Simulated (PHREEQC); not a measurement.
Part of a PHREEQC output (ion-association model, phreeqc.dat) (species under 1e-09 mol/kgw left out):

```
Initial solution 1.

-----------------------------Solution composition------------------------------

	Elements           Molality       Moles

	Li                4.600e-04   4.600e-04
	S(6)              7.323e-02   7.323e-02

----------------------------Description of solution----------------------------

                                       pH  =   1.133      Charge balance
                                       pe  =   4.000
    Specific Conductance (µS/cm,  25°C)  = 30196
                        Density (g/cm³)  =   1.00166
                               Volume (L)  =   1.00552
                        Activity of water  =   0.997
                 Ionic strength (mol/kgw)  =   1.068e-01
                       Mass of water (kg)  =   1.000e+00
                 Total alkalinity (eq/kg)  =  -1.460e-01
                       Temperature (°C)  =  25.00
                  Electrical balance (eq)  =  -1.054e-14
 Percent error, 100*(Cat-|An|)/(Cat+|An|)  =  -0.00
                               Iterations  =   9
                                  Total H  = 1.111584e+02
                                  Total O  = 5.579914e+01

----------------------------Distribution of species----------------------------

                                               Log       Log       Log    mole V
   Species          Molality    Activity  Molality  Activity     Gamma  cm³/mol

   H+              8.958e-02   7.369e-02    -1.048    -1.133    -0.085      0.00
   H2O             5.551e+01   9.972e-01     1.744    -0.001     0.000     18.07
Li            4.600e-04
   Li+             4.478e-04   3.546e-04    -3.349    -3.450    -0.101     -1.14
   LiSO4-          1.217e-05   9.478e-06    -4.915    -5.023    -0.108     (0)
S(6)          7.323e-02
   HSO4-           5.642e-02   4.387e-02    -1.249    -1.358    -0.109     40.55
   SO4-2           1.679e-02   6.123e-03    -1.775    -2.213    -0.438     15.63
   LiSO4-          1.217e-05   9.478e-06    -4.915    -5.023    -0.108     (0)

------------------------------Saturation indices-------------------------------

  Phase               SI** log IAP   log K(298 K,   1 atm)

  H2(g)           -10.31    -13.42   -3.10  H2
  H2O(g)           -1.50     -0.00    1.50  H2O
  O2(g)           -62.66    -65.55   -2.89  O2

**For a gas, SI = log10(fugacity). Fugacity = pressure * phi / 1 atm.
  For ideal gases, phi = 1.
```

Question: What share of the S does its main species hold, and what mean charge does dissolved S carry?

Answer: HSO4- holds 77 % of the S; over all its species the charge per S is -1.23.

This is a speciation only: nothing precipitates in the calculation. Rows of some solids may be left out of the saturation table. The pe isn't typed and stays at its default of 4, so the indices of metals, sulfur and redox gases mean little.
